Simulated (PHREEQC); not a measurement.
PHREEQC input (ion-association model, wateq4f.dat):

```
SOLUTION 1
  temp 25
  units mol/kgw
  pH 7 charge
  F 0.668
  Si 0.11
  N(5) 7.1e-05
END
```

Output:

```
Initial solution 1.

-----------------------------Solution composition------------------------------

	Elements           Molality       Moles

	F                 6.680e-01   6.680e-01
	N(5)              7.100e-05   7.100e-05
	Si                1.100e-01   1.100e-01

----------------------------Description of solution----------------------------

                                       pH  =   0.769      Charge balance
                                       pe  =   4.000
                        Activity of water  =   0.994
                 Ionic strength (mol/kgw)  =   3.274e-01
                       Mass of water (kg)  =   1.000e+00
                 Total alkalinity (eq/kg)  =  -6.681e-01
                       Temperature (°C)  =  25.00
                  Electrical balance (eq)  =   2.555e-10
 Percent error, 100*(Cat-|An|)/(Cat+|An|)  =   0.00
                               Iterations  =  12
                                  Total H  = 1.112478e+02
                                  Total O  = 5.551006e+01

----------------------------Distribution of species----------------------------

                                               Log       Log       Log    mole V
   Species          Molality    Activity  Molality  Activity     Gamma  cm³/mol

   H+              2.183e-01   1.701e-01    -0.661    -0.769    -0.108      0.00
   OH-             8.775e-14   5.851e-14   -13.057   -13.233    -0.176     (0)
   H2O             5.551e+01   9.942e-01     1.744    -0.003     0.000     18.07
F             6.680e-01
   SiF6-2          1.091e-01   2.729e-02    -0.962    -1.564    -0.602     (0)
   HF              1.248e-02   1.345e-02    -1.904    -1.871     0.033     (0)
   H2F2            4.375e-04   4.718e-04    -3.359    -3.326     0.033     (0)
   F-              7.910e-05   5.274e-05    -4.102    -4.278    -0.176     (0)
   HF2-            4.084e-06   2.723e-06    -5.389    -5.565    -0.176     (0)
H(0)          3.799e-13
   H2              1.900e-13   2.048e-13   -12.721   -12.689     0.033     (0)
N(5)          7.100e-05
   NO3-            7.100e-05   4.620e-05    -4.149    -4.335    -0.187     (0)
O(0)          0.000e+00
   O2              0.000e+00   0.000e+00   -67.041   -67.008     0.033     (0)
Si            1.100e-01
   SiF6-2          1.091e-01   2.729e-02    -0.962    -1.564    -0.602     (0)
   H4SiO4          9.066e-04   9.776e-04    -3.043    -3.010     0.033     (0)
   H3SiO4-         1.244e-12   8.474e-13   -11.905   -12.072    -0.167     (0)
   H2SiO4-2        1.286e-24   3.389e-25   -23.891   -24.470    -0.579     (0)

------------------------------Saturation indices-------------------------------

  Phase               SI** log IAP   log K(298 K,   1 atm)

  Chalcedony        0.55     -3.00   -3.55  SiO2
  Cristobalite      0.58     -3.00   -3.59  SiO2
  H2(g)            -9.54    -12.69   -3.15  H2
  H2O(g)           -1.51     -0.00    1.51  H2O
  O2(g)           -64.12    -67.01   -2.89  O2
  Quartz            0.98     -3.00   -3.98  SiO2
  Silicagel         0.01     -3.00   -3.02  SiO2
  SiO2(a)          -0.29     -3.00   -2.71  SiO2

**For a gas, SI = log10(fugacity). Fugacity = pressure * phi / 1 atm.
  For ideal gases, phi = 1.
```

Precipitation was switched off in this run. Examples of supersaturated solids here: Quartz (slow to form), Chalcedony (slow to form). Others may be too. SiF6-2 is the database's only silicon fluoride. Rows of some solids may be left out of the saturation table. The pe isn't typed and stays at its default of 4, so the indices of metals, sulfur and redox gases mean little.
